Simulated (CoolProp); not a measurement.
A single-stage vapour-compression cycle with R1234ze(E): evaporating at 277.15 K (dew point), condensing at 334.15 K (bubble point), superheat 5 K, subcooling 0 K, compressor efficiency 0.85, no pressure losses. Each further row changes one setting.

Model: reference Helmholtz-energy equation of state, Thol 2016, in CoolProp.

```json
[
 {"case": "as stated", "cooling COP": "2.82", "pressure ratio": "5.22", "discharge temperature (K)": "340.8", "refrigerating effect (kJ/kg)": "105", "volumetric capacity (kJ/m³)": "1380"},
 {"case": "evaporating temperature 282.15 K", "cooling COP": "3.26", "pressure ratio": "(withheld)", "discharge temperature (K)": "340.4", "refrigerating effect (kJ/kg)": "109", "volumetric capacity (kJ/m³)": "1690"},
 {"case": "condensing temperature 329.15 K", "cooling COP": "3.26", "pressure ratio": "4.63", "discharge temperature (K)": "(withheld)", "refrigerating effect (kJ/kg)": "113", "volumetric capacity (kJ/m³)": "1480"},
 {"case": "subcooling 5 K", "cooling COP": "3.03", "pressure ratio": "5.22", "discharge temperature (K)": "340.8", "refrigerating effect (kJ/kg)": "113", "volumetric capacity (kJ/m³)": "1480"},
 {"case": "superheat 15 K", "cooling COP": "2.91", "pressure ratio": "5.22", "discharge temperature (K)": "350.3", "refrigerating effect (kJ/kg)": "114", "volumetric capacity (kJ/m³)": "1430"},
 {"case": "compressor efficiency 0.75", "cooling COP": "(withheld)", "pressure ratio": "5.22", "discharge temperature (K)": "345.0", "refrigerating effect (kJ/kg)": "105", "volumetric capacity (kJ/m³)": "1380"}
]
```

### Question
What belongs in the gaps?

### Answer

- evaporating temperature 282.15 K, pressure ratio: 4.39
- condensing temperature 329.15 K, discharge temperature (K): 335.8
- compressor efficiency 0.75, cooling COP: 2.49
